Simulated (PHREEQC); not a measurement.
Part of a PHREEQC output (ion-association model, wateq4f.dat) (species under 1e-09 mol/kgw left out):

```
Initial solution 1.

-----------------------------Solution composition------------------------------

	Elements           Molality       Moles

	Cl                1.504e-01   1.504e-01
	F                 1.340e-02   1.340e-02
	I                 2.200e-01   2.200e-01
	K                 2.200e-01   2.200e-01
	Li                1.400e-01   1.400e-01
	Mn(2)             5.200e-03   5.200e-03
	N(-3)             6.700e-03   6.700e-03

----------------------------Description of solution----------------------------

                                       pH  =   3.101      Charge balance
                                       pe  =   4.000
                        Activity of water  =   0.987
                 Ionic strength (mol/kgw)  =   3.818e-01
                       Mass of water (kg)  =   1.000e+00
                 Total alkalinity (eq/kg)  =  -6.700e-03
                       Temperature (°C)  =  25.00
                  Electrical balance (eq)  =   3.456e-17
 Percent error, 100*(Cat-|An|)/(Cat+|An|)  =   0.00
                               Iterations  =   7
                                  Total H  = 1.110459e+02
                                  Total O  = 5.550622e+01

----------------------------Distribution of species----------------------------

                                               Log       Log       Log    mole V
   Species          Molality    Activity  Molality  Activity     Gamma  cm³/mol

   H+              1.025e-03   7.931e-04    -2.989    -3.101    -0.111      0.00
   H2O             5.551e+01   9.872e-01     1.744    -0.006     0.000     18.07
Cl            1.504e-01
   Cl-             1.497e-01   9.922e-02    -0.825    -1.003    -0.179     (0)
   MnCl+           6.933e-04   4.836e-04    -3.159    -3.316    -0.156     (0)
   MnCl2           1.918e-05   2.095e-05    -4.717    -4.679     0.038     (0)
   MnCl3-          8.206e-07   5.724e-07    -6.086    -6.242    -0.156     (0)
F             1.340e-02
   F-              7.499e-03   4.906e-03    -2.125    -2.309    -0.184     (0)
   HF              5.344e-03   5.835e-03    -2.272    -2.234     0.038     (0)
   HF2-            1.679e-04   1.099e-04    -3.775    -3.959    -0.184     (0)
   H2F2            8.127e-05   8.874e-05    -4.090    -4.052     0.038     (0)
   MnF+            5.822e-05   4.061e-05    -4.235    -4.391    -0.156     (0)
I             2.200e-01
   I-              2.200e-01   1.607e-01    -0.658    -0.794    -0.136     (0)
K             2.200e-01
   K+              2.200e-01   1.458e-01    -0.658    -0.836    -0.179     (0)
Li            1.400e-01
   Li+             1.400e-01   1.009e-01    -0.854    -0.996    -0.142     (0)
Mn(2)         5.200e-03
   Mn+2            4.429e-03   1.196e-03    -2.354    -2.922    -0.568     (0)
   MnCl+           6.933e-04   4.836e-04    -3.159    -3.316    -0.156     (0)
   MnF+            5.822e-05   4.061e-05    -4.235    -4.391    -0.156     (0)
   MnCl2           1.918e-05   2.095e-05    -4.717    -4.679     0.038     (0)
   MnCl3-          8.206e-07   5.724e-07    -6.086    -6.242    -0.156     (0)
N(-3)         6.700e-03
   NH4+            6.700e-03   4.894e-03    -2.174    -2.310    -0.136     (0)
   NH3             3.517e-09   3.517e-09    -8.454    -8.454     0.000     (0)

------------------------------Saturation indices-------------------------------

  Phase               SI** log IAP   log K(298 K,   1 atm)

  Birnessite      -26.13     17.47   43.60  MnO2
  H2(g)           -14.20    -17.35   -3.15  H2
  H2O(g)           -1.52     -0.01    1.51  H2O
  Hausmannite     -37.01     24.02   61.03  Mn3O4
  Manganite       -14.97     10.37   25.34  MnOOH
  MnCl2:4H2O       -7.66     -4.95    2.71  MnCl2:4H2O
  NH3(g)          -10.22     -8.45    1.77  NH3
  Nsutite         -25.09     17.47   42.56  MnO2
  O2(g)           -54.80    -57.69   -2.89  O2
  Pyrochroite     -11.93      3.27   15.20  Mn(OH)2
  Pyrolusite      -23.91     17.47   41.38  MnO2

**For a gas, SI = log10(fugacity). Fugacity = pressure * phi / 1 atm.
  For ideal gases, phi = 1.
```

Question: What share of the F does its main species hold, and what mean charge does dissolved F carry?

Answer: F- holds 56 % of the F; over all its species the charge per F is -0.57.

This is a speciation only: nothing precipitates in the calculation. Rows of some solids may be left out of the saturation table. The pe isn't typed and stays at its default of 4, so the indices of metals, sulfur and redox gases mean little.
